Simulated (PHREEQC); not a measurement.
Part of a PHREEQC output (ion-association model, phreeqc.dat) (species under 1e-09 mol/kgw left out):

```
Initial solution 1.

-----------------------------Solution composition------------------------------

	Elements           Molality       Moles

	B                 1.450e-04   1.450e-04
	Ba                2.000e-05   2.000e-05
	Ca                4.830e-03   4.830e-03
	Cl                1.810e-03   1.810e-03
	K                 5.020e-07   5.020e-07
	Mg                9.780e-04   9.780e-04
	Na                1.580e-03   1.580e-03
	S(6)              1.740e-02   1.740e-02
	Zn                2.280e-05   2.280e-05

----------------------------Description of solution----------------------------

                                       pH  =   3.680
                                       pe  =  10.400
    Specific Conductance (µS/cm,  25°C)  = 2437
                        Density (g/cm³)  =   0.99882
                               Volume (L)  =   1.00319
                        Activity of water  =   1.000
                 Ionic strength (mol/kgw)  =   3.837e-02
                       Mass of water (kg)  =   1.000e+00
                 Total alkalinity (eq/kg)  =  -4.231e-04
                       Temperature (°C)  =  25.00
                  Electrical balance (eq)  =  -2.290e-02
 Percent error, 100*(Cat-|An|)/(Cat+|An|)  = -56.87
                               Iterations  =   5
                                  Total H  = 1.110133e+02
                                  Total O  = 5.557625e+01

----------------------------Distribution of species----------------------------

                                               Log       Log       Log    mole V
   Species          Molality    Activity  Molality  Activity     Gamma  cm³/mol

   H+              2.417e-04   2.089e-04    -3.617    -3.680    -0.063      0.00
   H2O             5.551e+01   9.996e-01     1.744    -0.000     0.000     18.07
B             1.450e-04
   H3BO3           1.450e-04   1.463e-04    -3.839    -3.835     0.004     39.23
Ba            2.000e-05
   BaSO4           1.280e-05   1.291e-05    -4.893    -4.889     0.004     (0)
   Ba+2            7.201e-06   3.511e-06    -5.143    -5.455    -0.312    -12.27
Ca            4.830e-03
   Ca+2            2.918e-03   1.476e-03    -2.535    -2.831    -0.296    -17.68
   CaSO4           1.909e-03   1.926e-03    -2.719    -2.715     0.004      7.50
   CaHSO4+         3.163e-06   2.645e-06    -5.500    -5.578    -0.078     (0)
Cl            1.810e-03
   Cl-             1.810e-03   1.504e-03    -2.742    -2.823    -0.080     18.23
   ZnCl+           2.824e-08   2.352e-08    -7.549    -7.629    -0.079    -13.92
K             5.020e-07
   K+              4.778e-07   3.965e-07    -6.321    -6.402    -0.081      9.15
   KSO4-           2.425e-08   2.044e-08    -7.615    -7.689    -0.074     34.26
Mg            9.780e-04
   Mg+2            5.204e-04   2.684e-04    -3.284    -3.571    -0.287    -21.38
   MgSO4           4.576e-04   4.617e-04    -3.339    -3.336     0.004      5.84
Na            1.580e-03
   Na+             1.524e-03   1.280e-03    -2.817    -2.893    -0.076     -1.25
   NaSO4-          5.581e-05   4.705e-05    -4.253    -4.327    -0.074     15.19
S(6)          1.740e-02
   SO4-2           1.477e-02   7.337e-03    -1.831    -2.134    -0.304     15.13
   CaSO4           1.909e-03   1.926e-03    -2.719    -2.715     0.004      7.50
   MgSO4           4.576e-04   4.617e-04    -3.339    -3.336     0.004      5.84
   HSO4-           1.782e-04   1.490e-04    -3.749    -3.827    -0.078     40.43
   NaSO4-          5.581e-05   4.705e-05    -4.253    -4.327    -0.074     15.19
   BaSO4           1.280e-05   1.291e-05    -4.893    -4.889     0.004     (0)
   ZnSO4           9.902e-06   9.990e-06    -5.004    -5.000     0.004     21.71
   CaHSO4+         3.163e-06   2.645e-06    -5.500    -5.578    -0.078     (0)
   Zn(SO4)2-2      1.218e-06   5.958e-07    -5.914    -6.225    -0.311    -12.24
   KSO4-           2.425e-08   2.044e-08    -7.615    -7.689    -0.074     34.26
Zn            2.280e-05
   Zn+2            1.165e-05   5.808e-06    -4.934    -5.236    -0.302    -24.91
   ZnSO4           9.902e-06   9.990e-06    -5.004    -5.000     0.004     21.71
   Zn(SO4)2-2      1.218e-06   5.958e-07    -5.914    -6.225    -0.311    -12.24
   ZnCl+           2.824e-08   2.352e-08    -7.549    -7.629    -0.079    -13.92

------------------------------Saturation indices-------------------------------

  Phase               SI** log IAP   log K(298 K,   1 atm)

  Barite            2.25     -7.59   -9.84  BaSO4
  Gypsum           -0.38     -4.97   -4.58  CaSO4:2H2O
  H2(g)           -28.21    -31.31   -3.10  H2
  H2O(g)           -1.50     -0.00    1.50  H2O
  Halite           -7.29     -5.72    1.57  NaCl
  O2(g)           -26.87    -29.76   -2.89  O2
  Sylvite         -10.12     -9.22    0.90  KCl
  Zn(OH)2(e)       -9.38      2.12   11.50  Zn(OH)2

**For a gas, SI = log10(fugacity). Fugacity = pressure * phi / 1 atm.
  For ideal gases, phi = 1.
```

Q: What share of the Ba does its main species hold, and what mean charge does dissolved Ba carry?

A: BaSO4 holds 64 % of the Ba; over all its species the charge per Ba is 0.72.

Precipitation was switched off in this run. The solution is supersaturated, for example in Barite, so a real one may precipitate; this is no full list. Complexes and solids missing from the database can't appear. Rows of some solids may be left out of the saturation table.
